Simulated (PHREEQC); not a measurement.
PHREEQC input (ion-association model, wateq4f.dat):

```
SOLUTION 1
  temp 25
  units mmol/kgw
  pH 7 charge
  F 1.834
  Si 0.039
  N(-3) 0.078
  B 2.4
  Cl 2.2
END
```

Output (species under 1e-10 mol/kgw left out):

```
Initial solution 1.

-----------------------------Solution composition------------------------------

	Elements           Molality       Moles

	B                 2.400e-03   2.400e-03
	Cl                2.200e-03   2.200e-03
	F                 1.834e-03   1.834e-03
	N(-3)             7.800e-05   7.800e-05
	Si                3.900e-05   3.900e-05

----------------------------Description of solution----------------------------

                                       pH  =   2.614      Charge balance
                                       pe  =   4.000
                        Activity of water  =   1.000
                 Ionic strength (mol/kgw)  =   2.642e-03
                       Mass of water (kg)  =   1.000e+00
                 Total alkalinity (eq/kg)  =  -3.956e-03
                       Temperature (°C)  =  25.00
                  Electrical balance (eq)  =   2.430e-18
 Percent error, 100*(Cat-|An|)/(Cat+|An|)  =   0.00
                               Iterations  =  11
                                  Total H  = 1.110235e+02
                                  Total O  = 5.551332e+01

----------------------------Distribution of species----------------------------

                                               Log       Log       Log    mole V
   Species          Molality    Activity  Molality  Activity     Gamma  cm³/mol

   H+              2.562e-03   2.431e-03    -2.591    -2.614    -0.023      0.00
   H2O             5.551e+01   9.999e-01     1.744    -0.000     0.000     18.07
B             2.400e-03
   H3BO3           2.294e-03   2.295e-03    -2.639    -2.639     0.000     (0)
   BF4-            6.142e-05   5.796e-05    -4.212    -4.237    -0.025     (0)
   BF2(OH)2-       2.422e-05   2.286e-05    -4.616    -4.641    -0.025     (0)
   BF3OH-          2.001e-05   1.889e-05    -4.699    -4.724    -0.025     (0)
   BF(OH)3-        3.001e-07   2.832e-07    -6.523    -6.548    -0.025     (0)
   H2BO3-          5.758e-10   5.434e-10    -9.240    -9.265    -0.025     (0)
Cl            2.200e-03
   Cl-             2.200e-03   2.078e-03    -2.658    -2.682    -0.025     (0)
F             1.834e-03
   HF              1.129e-03   1.130e-03    -2.947    -2.947     0.000     (0)
   F-              3.281e-04   3.099e-04    -3.484    -3.509    -0.025     (0)
   BF4-            6.142e-05   5.796e-05    -4.212    -4.237    -0.025     (0)
   BF2(OH)2-       2.422e-05   2.286e-05    -4.616    -4.641    -0.025     (0)
   BF3OH-          2.001e-05   1.889e-05    -4.699    -4.724    -0.025     (0)
   H2F2            3.324e-06   3.326e-06    -5.478    -5.478     0.000     (0)
   SiF6-2          2.157e-06   1.726e-06    -5.666    -5.763    -0.097     (0)
   HF2-            1.422e-06   1.343e-06    -5.847    -5.872    -0.025     (0)
   BF(OH)3-        3.001e-07   2.832e-07    -6.523    -6.548    -0.025     (0)
N(-3)         7.800e-05
   NH4+            7.800e-05   7.372e-05    -4.108    -4.132    -0.025     (0)
Si            3.900e-05
   H4SiO4          3.684e-05   3.687e-05    -4.434    -4.433     0.000     (0)
   SiF6-2          2.157e-06   1.726e-06    -5.666    -5.763    -0.097     (0)

------------------------------Saturation indices-------------------------------

  Phase               SI** log IAP   log K(298 K,   1 atm)

  Chalcedony       -0.88     -4.43   -3.55  SiO2
  Cristobalite     -0.85     -4.43   -3.59  SiO2
  H2(g)           -13.23    -16.38   -3.15  H2
  H2O(g)           -1.51     -0.00    1.51  H2O
  NH3(g)          -12.53    -10.76    1.77  NH3
  O2(g)           -56.73    -59.62   -2.89  O2
  Quartz           -0.45     -4.43   -3.98  SiO2
  Silicagel        -1.42     -4.43   -3.02  SiO2
  SiO2(a)          -1.72     -4.43   -2.71  SiO2

**For a gas, SI = log10(fugacity). Fugacity = pressure * phi / 1 atm.
  For ideal gases, phi = 1.
```

No solid was allowed to form. SiF6-2 is the database's only silicon fluoride. Real BF4- forms and hydrolyses slowly; the run takes it at equilibrium. Rows of some solids may be left out of the saturation table. The pe isn't typed and stays at its default of 4, so the indices of metals, sulfur and redox gases mean little.
